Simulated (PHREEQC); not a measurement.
A solution holds 0.57 mmol/kgw BaCl2, 0.71 mmol/kgw CO2 and 0.22 mmol/kgw MgSO4, at 25 °C. Closed to the air; pH follows from the charge balance.

All values are PHREEQC results (ion-association model, wateq4f.dat), not measurements.

### Question
The ionic strength comes out as 0.00246 mol/kgw. What activity coefficients do Ba+2, Cl-, H+, SO4-2, Mg+2 get?

### Answer
Ba+2 0.81, Cl- 0.95, H+ 0.95, SO4-2 0.81, Mg+2 0.81.

This is a speciation only: nothing precipitates in the calculation. Examples of supersaturated solids here: Barite. Others may be too. Complexes and solids missing from the database can't appear.
